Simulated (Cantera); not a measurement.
A perfectly stirred reactor is fed with 4.07 % C2H6, 14.4 % O2, 81.5 % N2, equivalence ratio 0.99, at 4.93 atm; it is adiabatic with a 375 K inlet, and is followed from long to short residence time, starting on the burning branch (τ in s: 0.05, 0.02, 0.0079, 0.0031, 0.0012, 0.00049, 0.0002, 7.8e-05, 3.1e-05).

Model: GRI-Mech 3.0 (53 species, 325 reactions), integrated in Cantera.

Question: Predict: blow-out, bracketed by the residence times tried; x(C2H6) at τ = 50.0 ms; x(O2) at τ = 50.0 ms; x(HCO) at τ = 50.0 ms; x(CH2O) at τ = 50.0 ms; x(H2O) at τ = 50.0 ms; x(C2H6) at τ = 1.20 ms; x(O2) at τ = 1.20 ms; x(HCO) at τ = 1.20 ms; x(CH2O) at τ = 1.20 ms; x(H2O) at τ = 1.20 ms.

Answer: 
* **blow-out, bracketed by the residence times tried**: burning at 0.200 ms, out at 78.0 µs
* **x(C2H6) at τ = 50.0 ms**: 7.24e-7
* **x(O2) at τ = 50.0 ms**: 0.00325
* **x(HCO) at τ = 50.0 ms**: 1.09e-8
* **x(CH2O) at τ = 50.0 ms**: 7.34e-7
* **x(H2O) at τ = 50.0 ms**: 0.118
* **x(C2H6) at τ = 1.20 ms**: 1.36e-5
* **x(O2) at τ = 1.20 ms**: 0.00782
* **x(HCO) at τ = 1.20 ms**: 4.91e-7
* **x(CH2O) at τ = 1.20 ms**: 8.72e-6
* **x(H2O) at τ = 1.20 ms**: 0.114
